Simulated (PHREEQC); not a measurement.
PHREEQC input (ion-association model, phreeqc.dat):

```
SOLUTION 1
  temp 35
  units mol/kgw
  pH 7 charge
  B 0.0086
  F 0.0344
  Cu(2) 0.0043
  Cl 0.0561
  Na 0.055
  Br 0.0022
  C(4) 1 CO2(g) -2
END
```

Output (species under 1e-12 mol/kgw left out):

```
Initial solution 1.

-----------------------------Solution composition------------------------------

	Elements           Molality       Moles

	B                 8.600e-03   8.600e-03
	Br                2.200e-03   2.200e-03
	C(4)              2.608e-04   2.608e-04  Equilibrium with CO2(g)
	Cl                5.610e-02   5.610e-02
	Cu(2)             4.300e-03   4.300e-03
	F                 3.440e-02   3.440e-02
	Na                5.500e-02   5.500e-02

----------------------------Description of solution----------------------------

                                       pH  =   2.554      Charge balance
                                       pe  =   4.000
    Specific Conductance (µS/cm,  35°C)  = 9219
                        Density (g/cm³)  =   0.99749
                               Volume (L)  =   1.00708
                        Activity of water  =   0.998
                 Ionic strength (mol/kgw)  =   7.030e-02
                       Mass of water (kg)  =   1.000e+00
                 Total alkalinity (eq/kg)  =  -2.910e-02
                       Total CO2 (mol/kg)  =   2.608e-04
                       Temperature (°C)  =  35.00
                  Electrical balance (eq)  =   1.241e-12
 Percent error, 100*(Cat-|An|)/(Cat+|An|)  =   0.00
                               Iterations  =  12
                                  Total H  = 1.110258e+02
                                  Total O  = 5.551176e+01

----------------------------Distribution of species----------------------------

                                               Log       Log       Log    mole V
   Species          Molality    Activity  Molality  Activity     Gamma  cm³/mol

   H+              3.335e-03   2.794e-03    -2.477    -2.554    -0.077      0.00
   OH-             9.519e-12   7.468e-12   -11.021   -11.127    -0.105     -3.53
   H2O             5.551e+01   9.977e-01     1.744    -0.001     0.000     18.12
B             8.600e-03
   BF4-            6.469e-03   5.164e-03    -2.189    -2.287    -0.098     (0)
   H3BO3           1.334e-03   1.356e-03    -2.875    -2.868     0.007     39.90
   BF3OH-          5.733e-04   4.577e-04    -3.242    -3.339    -0.098     (0)
   BF2(OH)2-       2.225e-04   1.776e-04    -3.653    -3.751    -0.098     (0)
   BF(OH)3-        7.498e-07   5.985e-07    -6.125    -6.223    -0.098     (0)
   H2BO3-          4.175e-10   3.333e-10    -9.379    -9.477    -0.098     (0)
Br            2.200e-03
   Br-             2.200e-03   1.712e-03    -2.658    -2.767    -0.109     25.13
C(4)          2.608e-04
   CO2             2.607e-04   2.650e-04    -3.584    -3.577     0.007     34.92
   HCO3-           5.746e-08   4.633e-08    -7.241    -7.334    -0.093     25.65
   CuHCO3+         4.874e-08   3.891e-08    -7.312    -7.410    -0.098     (0)
   (CO2)2          1.732e-09   1.760e-09    -8.762    -8.755     0.007     69.83
   NaHCO3          1.070e-09   1.088e-09    -8.970    -8.963     0.007      1.80
   CuCO3           8.214e-12   8.348e-12   -11.085   -11.078     0.007     (0)
Cl            5.610e-02
   Cl-             5.568e-02   4.390e-02    -1.254    -1.358    -0.103     18.49
   CuCl+           4.021e-04   3.180e-04    -3.396    -3.498    -0.102     -1.35
   CuCl2           8.189e-06   8.322e-06    -5.087    -5.080     0.007     41.14
   CuCl3-          1.946e-09   1.539e-09    -8.711    -8.813    -0.102     (0)
   CuCl4-2         1.023e-12   4.235e-13   -11.990   -12.373    -0.383     (0)
Cu(2)         4.300e-03
   Cu+2            3.848e-03   1.676e-03    -2.415    -2.776    -0.361    -26.13
   CuCl+           4.021e-04   3.180e-04    -3.396    -3.498    -0.102     -1.35
   CuF+            4.182e-05   3.338e-05    -4.379    -4.477    -0.098     (0)
   CuCl2           8.189e-06   8.322e-06    -5.087    -5.080     0.007     41.14
   CuHCO3+         4.874e-08   3.891e-08    -7.312    -7.410    -0.098     (0)
   CuOH+           7.568e-09   5.984e-09    -8.121    -8.223    -0.102     (0)
   CuCl3-          1.946e-09   1.539e-09    -8.711    -8.813    -0.102     (0)
   Cu2(OH)2+2      1.009e-10   4.095e-11    -9.996   -10.388    -0.391     (0)
   CuCO3           8.214e-12   8.348e-12   -11.085   -11.078     0.007     (0)
   Cu(OH)2         4.394e-12   4.465e-12   -11.357   -11.350     0.007     (0)
   CuCl4-2         1.023e-12   4.235e-13   -11.990   -12.373    -0.383     (0)
F             3.440e-02
   BF4-            6.469e-03   5.164e-03    -2.189    -2.287    -0.098     (0)
   HF              4.962e-03   5.043e-03    -2.304    -2.297     0.007     12.90
   F-              1.277e-03   1.002e-03    -2.894    -2.999    -0.105     -1.05
   BF3OH-          5.733e-04   4.577e-04    -3.242    -3.339    -0.098     (0)
   BF2(OH)2-       2.225e-04   1.776e-04    -3.653    -3.751    -0.098     (0)
   CuF+            4.182e-05   3.338e-05    -4.379    -4.477    -0.098     (0)
   HF2-            2.593e-05   2.070e-05    -4.586    -4.684    -0.098     22.65
   NaF             2.502e-05   2.543e-05    -4.602    -4.595     0.007      7.59
   BF(OH)3-        7.498e-07   5.985e-07    -6.125    -6.223    -0.098     (0)
Na            5.500e-02
   Na+             5.497e-02   4.411e-02    -1.260    -1.356    -0.096     -0.71
   NaF             2.502e-05   2.543e-05    -4.602    -4.595     0.007      7.59
   NaHCO3          1.070e-09   1.088e-09    -8.970    -8.963     0.007      1.80

------------------------------Saturation indices-------------------------------

  Phase               SI** log IAP   log K(308 K,   1 atm)

  CO2(g)           -2.00     -3.58   -1.58  CO2	 Pressure   0.0 atm, phi 1.000
  H2(g)           -13.18    -16.30   -3.12  H2
  H2O(g)           -1.26     -0.00    1.26  H2O
  Halite           -4.29     -2.71    1.58  NaCl
  O2(g)           -53.70    -56.66   -2.96  O2

**For a gas, SI = log10(fugacity). Fugacity = pressure * phi / 1 atm.
  For ideal gases, phi = 1.
```

Precipitation was switched off in this run. Real BF4- forms and hydrolyses slowly; the run takes it at equilibrium. Rows of some solids may be left out of the saturation table. The pe isn't typed and stays at its default of 4, so the indices of metals, sulfur and redox gases mean little. The printed conductance leaves out ions that have no diffusion coefficient in the database. Solids whose constants lack an enthalpy keep their 25 °C log K in the table.
